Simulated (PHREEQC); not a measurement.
A PHREEQC input (ion-association model, phreeqc.dat):

```
SOLUTION 1
  temp 25
  units mg/L
  pH 12.5
  pe 9
  Na 16.2
  K 9.64
  Ca 2.42
  Mg 4.18
  Cl 17.6
  S(6) 5.7 as SO4
  Alkalinity 47.6 as HCO3
  Zn 0.116
  Sr 0.076
  B 0.00153
END
USE solution 1
EQUILIBRIUM_PHASES 1
  Celestite 0 0
  CO2(g) -3.4 10
END
```

It stops with these messages:

```
WARNING: Maximum iterations exceeded, 100
WARNING: Maximum iterations exceeded, 100
WARNING: The program has failed to converge to a numerical solution.
ERROR:           Alkalinity has not converged. Total: 7.805843e-04	Calculated: 3.703475e-02	Residual: -3.625417e-02
ERROR: Is non-carbonate alkalinity greater than total alkalinity?
ERROR:                    B has not converged. Total: 1.416265e-07	Calculated: 1.371466e-07	Residual: 4.479877e-09
ERROR:                   Ca has not converged. Total: 6.041799e-05	Calculated: 4.110431e-05	Residual: 1.931369e-05
ERROR:                   Cl has not converged. Total: 4.967505e-04	Calculated: 5.709171e-04	Residual: -7.416664e-05
ERROR:                    K has not converged. Total: 2.466929e-04	Calculated: 2.838155e-04	Residual: -3.712257e-05
ERROR:                   Mg has not converged. Total: 1.720419e-04	Calculated: 1.598550e-04	Residual: 1.218690e-05
ERROR:                   Na has not converged. Total: 7.051126e-04	Calculated: 8.088108e-04	Residual: -1.036982e-04
ERROR:                 S(6) has not converged. Total: 5.937352e-05	Calculated: 5.120627e-05	Residual: 8.167253e-06
ERROR:                   Sr has not converged. Total: 8.679385e-07	Calculated: 6.665890e-07	Residual: 2.013496e-07
ERROR:                   Zn has not converged. Total: 1.775653e-06	Calculated: 1.651699e-06	Residual: 1.239543e-07
ERROR:                   Mu Ionic strength has not converged. 	Residual: 1.501226e-04
ERROR:               A(H2O) Activity of water has not converged. 	Residual: 1.442107e-02
ERROR: Model failed to converge for initial solution  1.
```

Find the cause and the fix.

The fault: pH typed as 12.5 with the alkalinity kept. The line should read `pH 6.49` where the input has `pH 12.5`. With the mend the run ends at pH 8.08 and ionic strength 0.00169 mol/kgw.
